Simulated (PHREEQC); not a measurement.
PHREEQC input (ion-association model, wateq4f.dat):

```
SOLUTION 1
  temp 20
  units mmol/kgw
  pH 7 charge
  C(4) 19
  K 38
  N(5) 0.54
  Al 0.18
END
```

Output (species under 1e-10 mol/kgw left out):

```
Initial solution 1.

-----------------------------Solution composition------------------------------

	Elements           Molality       Moles

	Al                1.800e-04   1.800e-04
	C(4)              1.900e-02   1.900e-02
	K                 3.800e-02   3.800e-02
	N(5)              5.400e-04   5.400e-04

----------------------------Description of solution----------------------------

                                       pH  =  11.106      Charge balance
                                       pe  =   4.000
                        Activity of water  =   0.999
                 Ionic strength (mol/kgw)  =   5.521e-02
                       Mass of water (kg)  =   1.000e+00
                 Total alkalinity (eq/kg)  =   3.800e-02
                       Total CO2 (mol/kg)  =   1.900e-02
                       Temperature (°C)  =  20.00
                  Electrical balance (eq)  =  -4.987e-18
 Percent error, 100*(Cat-|An|)/(Cat+|An|)  =  -0.00
                               Iterations  =  11
                                  Total H  = 1.110160e+02
                                  Total O  = 5.556663e+01

----------------------------Distribution of species----------------------------

                                               Log       Log       Log    mole V
   Species          Molality    Activity  Molality  Activity     Gamma  cm³/mol

   OH-             1.073e-03   8.653e-04    -2.969    -3.063    -0.094     (0)
   H2O             5.551e+01   9.990e-01     1.744    -0.000     0.000     18.05
Al            1.800e-04
   Al(OH)4-        1.800e-04   1.469e-04    -3.745    -3.833    -0.088     (0)
   Al(OH)3         6.417e-10   6.499e-10    -9.193    -9.187     0.006     (0)
C(4)          1.900e-02
   CO3-2           1.721e-02   7.942e-03    -1.764    -2.100    -0.336     (0)
   HCO3-           1.793e-03   1.478e-03    -2.746    -2.830    -0.084     (0)
   CO2             2.759e-08   2.794e-08    -7.559    -7.554     0.006     (0)
K             3.800e-02
   K+              3.800e-02   3.069e-02    -1.420    -1.513    -0.093     (0)
N(5)          5.400e-04
   NO3-            5.400e-04   4.324e-04    -3.268    -3.364    -0.097     (0)

------------------------------Saturation indices-------------------------------

  Phase               SI** log IAP   log K(293 K,   1 atm)

  Al(OH)3(a)       -2.87      8.26   11.13  Al(OH)3
  Boehmite         -0.68      8.26    8.94  AlOOH
  CO2(g)           -6.15     -7.55   -1.41  CO2
  Diaspore          1.07      8.26    7.19  AlOOH
  Gibbsite         -0.14      8.26    8.40  Al(OH)3
  H2(g)           -30.21    -33.34   -3.13  H2
  H2O(g)           -1.64     -0.00    1.64  H2O
  O2(g)           -24.49    -27.34   -2.85  O2

**For a gas, SI = log10(fugacity). Fugacity = pressure * phi / 1 atm.
  For ideal gases, phi = 1.
```

No solid was allowed to form. Rows of some solids may be left out of the saturation table. The pe isn't typed and stays at its default of 4, so the indices of metals, sulfur and redox gases mean little.
